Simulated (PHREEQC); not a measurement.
Part of a PHREEQC output (ion-association model, phreeqc.dat) (species under 1e-09 mol/kgw left out):

```
Initial solution 1.

-----------------------------Solution composition------------------------------

	Elements           Molality       Moles

	Cu(2)             4.200e-03   4.200e-03
	N(5)              8.465e-03   8.465e-03
	Na                1.400e-03   1.400e-03
	S(6)              7.000e-04   7.000e-04

----------------------------Description of solution----------------------------

                                       pH  =   4.240      Charge balance
                                       pe  =   4.000
    Specific Conductance (µS/cm,  35°C)  = 1346
                        Density (g/cm³)  =   0.99909
                               Volume (L)  =   1.00181
                        Activity of water  =   1.000
                 Ionic strength (mol/kgw)  =   1.409e-02
                       Mass of water (kg)  =   1.000e+00
                 Total alkalinity (eq/kg)  =  -6.500e-05
                       Temperature (°C)  =  35.00
                           Pressure (atm)  = 100.00
                  Electrical balance (eq)  =   2.520e-15
 Percent error, 100*(Cat-|An|)/(Cat+|An|)  =   0.00
                               Iterations  =   9
                                  Total H  = 1.110125e+02
                                  Total O  = 5.553441e+01

----------------------------Distribution of species----------------------------

                                               Log       Log       Log    mole V
   Species          Molality    Activity  Molality  Activity     Gamma  cm³/mol

   H+              6.385e-05   5.752e-05    -4.195    -4.240    -0.045      0.00
   H2O             5.551e+01   9.998e-01     1.744    -0.000     0.000     18.05
Cu(2)         4.200e-03
   Cu+2            4.032e-03   2.553e-03    -2.394    -2.593    -0.199    -25.58
   CuSO4           1.663e-04   1.669e-04    -3.779    -3.778     0.001     14.18
   CuOH+           4.867e-07   4.308e-07    -6.313    -6.366    -0.053     (0)
   Cu2(OH)2+2      3.446e-07   2.122e-07    -6.463    -6.673    -0.211     (0)
   Cu(OH)2         1.673e-08   1.679e-08    -7.776    -7.775     0.001     (0)
N(5)          8.465e-03
   NO3-            8.465e-03   7.460e-03    -2.072    -2.127    -0.055     30.24
Na            1.400e-03
   Na+             1.398e-03   1.241e-03    -2.855    -2.906    -0.052     -0.59
   NaSO4-          2.460e-06   2.190e-06    -5.609    -5.660    -0.051     13.47
S(6)          7.000e-04
   SO4-2           5.288e-04   3.294e-04    -3.277    -3.482    -0.206     15.48
   CuSO4           1.663e-04   1.669e-04    -3.779    -3.778     0.001     14.18
   NaSO4-          2.460e-06   2.190e-06    -5.609    -5.660    -0.051     13.47
   HSO4-           2.363e-06   2.093e-06    -5.627    -5.679    -0.053     40.66

------------------------------Saturation indices-------------------------------

  Phase               SI** log IAP   log K(308 K, 100 atm)

  H2(g)           -16.55    -19.72   -3.17  H2
  H2O(g)           -1.22     -0.00    1.22  H2O
  O2(g)           -46.89    -49.90   -3.01  O2

**For a gas, SI = log10(fugacity). Fugacity = pressure * phi / 1 atm.
  For ideal gases, phi = 1.
```

What share of the S does its main species hold, and what mean charge does dissolved S carry?

SO4-2 holds 76 % of the S; over all its species the charge per S is -1.52.

This is a speciation only: nothing precipitates in the calculation. Under pressure, the constants of complexes without a molar volume in the database are unreliable. Rows of some solids may be left out of the saturation table. The pe isn't typed and stays at its default of 4, so the indices of metals, sulfur and redox gases mean little. Solids whose constants lack an enthalpy keep their 25 °C log K in the table. Solids without a molar volume get a wrong pressure term in the table.
